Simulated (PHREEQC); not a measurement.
Synthetic water in mmol/kgw, 30 °C, pH 7.91, pe 9.6: Na 17.2; K 0.614; Ca 4.43; Mg 13.4; Cl 45.7; S(6) 4.18; Alkalinity (meq/kgw) 0.584; N(5) 0.216; Sr 0.688; Ba 0.0191; Zn 0.0358.

Cl is adjusted to close the charge balance.
Valence states are taken as typed.

The numbers come from PHREEQC with the ion-association model, phreeqc.dat.

This is a speciation only: nothing precipitates in the calculation.

Q: Order these Mg species by the share of Mg that they hold, largest first: MgHCO3+, Mg+2, MgSO4.

A: Mg+2 (90 %), MgSO4 (10 %), MgHCO3+ (0.23 %)

The pH is 7.91 and the ionic strength 0.0705 mol/kgw. The solution is supersaturated, for example in Barite, Celestite, so a real one may precipitate; this is no full list.
